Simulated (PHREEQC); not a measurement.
Part of a PHREEQC output (ion-association model, wateq4f.dat) (species under 1e-09 mol/kgw left out):

```
Initial solution 1.

-----------------------------Solution composition------------------------------

	Elements           Molality       Moles

	Cl                1.500e+00   1.500e+00
	Li                2.200e-01   2.200e-01
	Mg                6.300e-03   6.300e-03
	S(6)              1.163e-01   1.163e-01

----------------------------Description of solution----------------------------

                                       pH  =   0.008      Charge balance
                                       pe  =   4.000
                        Activity of water  =   0.945
                 Ionic strength (mol/kgw)  =   1.625e+00
                       Mass of water (kg)  =   1.000e+00
                 Total alkalinity (eq/kg)  =  -1.500e+00
                       Temperature (°C)  =  80.00
                  Electrical balance (eq)  =   1.730e-14
 Percent error, 100*(Cat-|An|)/(Cat+|An|)  =   0.00
                               Iterations  =  10
                                  Total H  = 1.125124e+02
                                  Total O  = 5.597142e+01

----------------------------Distribution of species----------------------------

                                               Log       Log       Log    mole V
   Species          Molality    Activity  Molality  Activity     Gamma  cm³/mol

   H+              1.386e+00   9.828e-01     0.142    -0.008    -0.149      0.00
   H2O             5.551e+01   9.451e-01     1.744    -0.025     0.000     18.54
Cl            1.500e+00
   Cl-             1.500e+00   8.133e-01     0.176    -0.090    -0.266     (0)
Li            2.200e-01
   Li+             2.198e-01   1.377e-01    -0.658    -0.861    -0.203     (0)
   LiSO4-          1.689e-04   9.930e-05    -3.772    -4.003    -0.231     (0)
Mg            6.300e-03
   Mg+2            6.144e-03   1.777e-03    -2.212    -2.750    -0.539     (0)
   MgSO4           1.564e-04   2.274e-04    -3.806    -3.643     0.163     (0)
S(6)          1.163e-01
   HSO4-           1.144e-01   6.466e-02    -0.942    -1.189    -0.248     (0)
   SO4-2           1.606e-03   1.651e-04    -2.794    -3.782    -0.988     (0)
   LiSO4-          1.689e-04   9.930e-05    -3.772    -4.003    -0.231     (0)
   MgSO4           1.564e-04   2.274e-04    -3.806    -3.643     0.163     (0)

------------------------------Saturation indices-------------------------------

  Phase               SI** log IAP   log K(353 K,   1 atm)

  Brucite         -16.53     -2.78   13.75  Mg(OH)2
  Epsomite         -4.89     -6.70   -1.82  MgSO4:7H2O
  H2(g)            -8.02    -11.37   -3.35  H2
  H2O(g)           -0.33     -0.02    0.31  H2O
  O2(g)           -51.61    -54.71   -3.11  O2

**For a gas, SI = log10(fugacity). Fugacity = pressure * phi / 1 atm.
  For ideal gases, phi = 1.
```

**Question.** What share of the S does its main species hold, and what mean charge does dissolved S carry?

**Answer.** HSO4- holds 98 % of the S; over all its species the charge per S is -1.01.

No solid was allowed to form. Ionic strength above about 0.7 mol/kgw puts this run outside the model's range. Species that the database lacks are ignored. Away from 25 °C the constants follow the database's enthalpies or fits; those with neither stay at their 25 °C values. Rows of some solids may be left out of the saturation table. The pe isn't typed and stays at its default of 4, so the indices of metals, sulfur and redox gases mean little. Solids whose constants lack an enthalpy keep their 25 °C log K in the table.
